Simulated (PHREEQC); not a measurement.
Predominance of Cu at 25 °C: total Cu 8e-05 mol/kgw, in an inert sodium salt; pH is set by adding NaOH or an inert acid, and the ionic strength runs from 0.010 to 0.46 mol/kgw over the map. No CO2 enters from the air. The second axis is log10 of total S(6) in mol/kgw; Cu is present as Cu(2), under 0.21 atm of O2. Solids allowed: Tenorite, Brochantite, Antlerite, Chalcanthite. Others were left out.  Each point names the form that holds most of the Cu.

Model: ion-association model, wateq4f.dat, run in PHREEQC.

```
log total S(6) | pH from 2 to 12 in steps of 0.83
  -0.9 | B  B  B  B  B  B  A  A  A  A  A  A  A
  -1.4 | B  B  B  B  B  B  A  A  A  A  A  A  A
  -1.9 | B  B  B  B  B  C  A  A  A  A  A  A  A
  -2.4 | B  B  B  B  B  C  A  A  A  A  A  A  A
  -2.9 | B  B  B  B  B  A  A  A  A  A  A  A  A
  -3.4 | B  B  B  B  B  A  A  A  A  A  A  A  A
  -3.9 | B  B  B  B  B  A  A  A  A  A  A  A  A
  -4.4 | B  B  B  B  B  A  A  A  A  A  A  A  A
  -4.9 | B  B  B  B  B  A  A  A  A  A  A  A  A
  -5.4 | B  B  B  B  B  A  A  A  A  A  A  A  A
  -5.9 | B  B  B  B  B  A  A  A  A  A  A  A  A
  -6.4 | B  B  B  B  B  A  A  A  A  A  A  A  A
  -6.9 | B  B  B  B  B  A  A  A  A  A  A  A  A
```

Key: A = Tenorite (solid), B = Cu+2, C = Brochantite (solid).

Phases and species missing from the database can't appear, and slow reactions may keep a real system off this map.
